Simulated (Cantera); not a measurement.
A Cantera script and its output.

```python
import numpy as np
import cantera as ct

gas = ct.Solution("gri30.yaml")
gas.TPX = 375, 1000000, {'C2H6': 1, 'O2': 5.07, 'N2': 19.1}
flame = ct.FreeFlame(gas, width=0.008)
flame.set_refine_criteria(ratio=3, slope=0.08, curve=0.16)
flame.transport_model = "mixture-averaged"
flame.solve(loglevel=0, auto=True)
z, T = flame.grid, flame.T
thick = (T[-1] - T[0]) / np.gradient(T, z).max()
show = ['C2H6', 'O2', 'CH2O', 'CO', 'NO2', 'CO2']
print(f"laminar burning velocity  {flame.velocity[0] * 100:.3f} cm/s")
print(f"burnt temperature         {T[-1]:.1f} K")
print(f"thermal thickness         {thick * 1e3:.4f} mm")
print(f"grid points               {len(z)}")
z0 = z[flame.heat_release_rate.argmax()]
print(f"{'z/mm':>9s}{'T/K':>9s}{'u/(m/s)':>9s}" + "".join(f"{s:>11s}" for s in show))
rows = []
for k in (-3, -2, -1.5, -1, -0.5, -0.25, 0, 0.25, 0.5, 1, 2, 4, 8):
    zz = z0 + k * thick
    rows.append([k * thick, np.interp(zz, z, T), np.interp(zz, z, flame.velocity),
                 *(np.interp(zz, z, flame.X[gas.species_index(s)]) for s in show)])
    print(f"{rows[-1][0] * 1e3:9.3f}{rows[-1][1]:9.1f}{rows[-1][2]:9.3f}" + "".join(f"{x:11.3e}" for x in rows[-1][3:]))
```

Result:

```
laminar burning velocity  14.731 cm/s
burnt temperature         1923.0 K
thermal thickness         0.1007 mm
grid points               144
     z/mm      T/K  u/(m/s)       C2H6         O2       CH2O         CO        NO2        CO2
   -0.302    376.5    0.148  3.971e-02  2.013e-01  2.586e-07  1.959e-05  8.407e-10  7.404e-06
   -0.201    384.0    0.151  3.964e-02  2.006e-01  2.165e-06  1.244e-04  6.363e-09  6.258e-05
   -0.151    410.0    0.162  3.931e-02  1.984e-01  1.181e-05  5.115e-04  3.120e-08  3.461e-04
   -0.101    533.5    0.211  3.704e-02  1.879e-01  8.034e-05  2.499e-03  1.847e-07  2.435e-03
   -0.050    935.5    0.375  2.513e-02  1.512e-01  4.094e-04  9.849e-03  7.084e-07  1.329e-02
   -0.025   1277.9    0.517  1.118e-02  1.176e-01  7.340e-04  1.688e-02  6.534e-07  2.598e-02
    0.000   1631.3    0.663  4.262e-04  8.249e-02  3.037e-04  2.242e-02  8.486e-08  4.446e-02
    0.025   1788.8    0.724  1.947e-07  6.811e-02  9.636e-06  1.432e-02  3.279e-08  6.075e-02
    0.050   1850.1    0.745  4.952e-11  6.388e-02  2.135e-07  7.451e-03  3.784e-08  6.911e-02
    0.101   1896.0    0.762  6.932e-16  6.137e-02  5.286e-10  2.520e-03  4.220e-08  7.490e-02
    0.201   1916.8    0.769  6.565e-21  6.052e-02  1.261e-12  5.702e-04  3.217e-08  7.716e-02
    0.403   1922.3    0.771  1.752e-24  6.037e-02  2.539e-13  1.196e-04  2.241e-08  7.768e-02
    0.806   1922.9    0.771  4.631e-25  6.035e-02  1.488e-13  6.992e-05  2.248e-08  7.773e-02
```

Computed with Cantera and GRI-Mech 3.0 (53 species, 325 reactions). Burning velocities carry a grid error of a few per cent, more on coarse grids.
